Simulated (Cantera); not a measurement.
Cantera with NASA thermochemical tables; ideal gases at 1 bar, condensed phases pure. Values are per mole of reaction as written; species without (g) are pure solids or liquids, kept so even where they would boil at 1 bar.

### Question
Between 675 and 1725 K, where is each reaction favourable under standard conditions?
- 3 NO(g) + 4 Cr2N + NH3(g) → 3 OH(g) + 8 CrN

### Answer
- 3 NO(g) + 4 Cr2N + NH3(g) → 3 OH(g) + 8 CrN: ΔG° is -399 kJ at 675 K and -200 kJ at 1725 K; it stays negative (K > 1). ΔH° is -545 kJ and ΔS° -200 J/K at 1725 K.
